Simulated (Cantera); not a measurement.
A Cantera script and what it prints.

```python
import numpy as np
import cantera as ct

gas_names = """
    H2 NH3 Li
""".split()
cond_names = """
    LiCL(s) LiCL(L) NH4CL(a) NH4CL(b)
""".split()


# ... load() reads the species with a 1 bar reference pressure and builds the phases ...
species = {s.name: s for s in load("nasa_gas.yaml", gas_names) + load("nasa_condensed.yaml", cond_names)}
# Each term lists the table entries of one substance; the one whose range holds T is used.
reactions = {
    'H2(g) + 2 NH3(g) + 2 LiCl = 2 Li(g) + 2 NH4Cl':
        [(-1, ['H2']), (-2, ['NH3']), (-2, ['LiCL(s)', 'LiCL(L)']), (2, ['Li']), (2, ['NH4CL(a)', 'NH4CL(b)'])],
}


def pick(names, T):
    return next(species[n] for n in names if species[n].thermo.min_temp <= T <= species[n].thermo.max_temp)


results = []
for label, terms in reactions.items():
    print(label)
    print("     T/K   dH/kJ  dS/(J/K)   dG/kJ   log10 K")
    for T in [525, 550, 575, 600, 625, 650, 675]:
        used = [(nu, pick(names, T)) for nu, names in terms]
        dH = sum(nu * s.thermo.h(T) for nu, s in used) / 1e6
        dS = sum(nu * s.thermo.s(T) for nu, s in used) / 1e3
        dG = dH - T * dS / 1e3
        logK = -dG * 1e6 / (ct.gas_constant * T * np.log(10))
        results.append((label, T, dH, dS, dG, logK, [s.name for _, s in used]))
        print(f"{T:8g} {dH:8.1f} {dS:8.1f} {dG:8.1f} {logK:8.2f}")
```

Result:

```
H2(g) + 2 NH3(g) + 2 LiCl = 2 Li(g) + 2 NH4Cl
     T/K   dH/kJ  dS/(J/K)   dG/kJ   log10 K
     525    611.4   -135.4    682.5   -67.91
     550    611.6   -135.1    685.9   -65.14
     575    611.9   -134.7    689.3   -62.62
     600    612.2   -134.1    692.7   -60.30
     625    612.5   -133.5    696.0   -58.17
     650    613.0   -132.8    699.3   -56.20
     675    613.5   -132.0    702.6   -54.37
```

Source: NASA polynomial tables (part measured, part estimated), evaluated in Cantera. Condensed species are held in their standard states even where they would react or evaporate.
